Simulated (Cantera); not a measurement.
## SiO₂ + C + H₂ (carbothermic reduction)

Charge: 1 mol SiO₂, a varied amount of C, 0.51 mol H₂, equilibrated at 3750 Torr.

Method: chemical equilibrium by Gibbs-energy minimisation in Cantera with the NASA 1993 tables (ideal gas, pure condensed phases). Candidate condensed phases: C, C₆H₆, C₇H₈, C₈H₁₈, H₂O, Si, SiC, SiO₂; 123 gas species. Mutual solubility and eutectic melting of coexisting phases are not modelled. The tables hold silica as quartz up to 1696 K and as liquid above; real silica turns to tridymite and cristobalite and melts near 1996 K. Kinetics and transport are ignored.

Problem. Map the stable condensed phases over T = 998, 1148, 1298, 1448, 1598, 1748, 1898, 2048, 2198 K and n(C) in mol = 0.47, 0.7, 1, 1.5, 2.2, 3.3, 4.9.

Solution. 
```
T in K \ n(C) in mol
         0.47  0.7    1  1.5  2.2  3.3  4.9
   2198     A    A    A    A    B    C    C
   2048     A    A    A    A    A    C    C
   1898     A    A    A    D    D    D    D
   1748     D    D    D    D    D    D    D
   1598     D    D    D    D    D    D    D
   1448     D    D    D    D    D    D    D
   1298     E    E    E    E    E    E    E
   1148     E    E    E    E    E    E    E
    998     E    E    E    E    E    E    E
```
A: SiC + SiO₂; B: SiC; C: C + SiC; D: C + SiC + SiO₂; E: C + SiO₂.
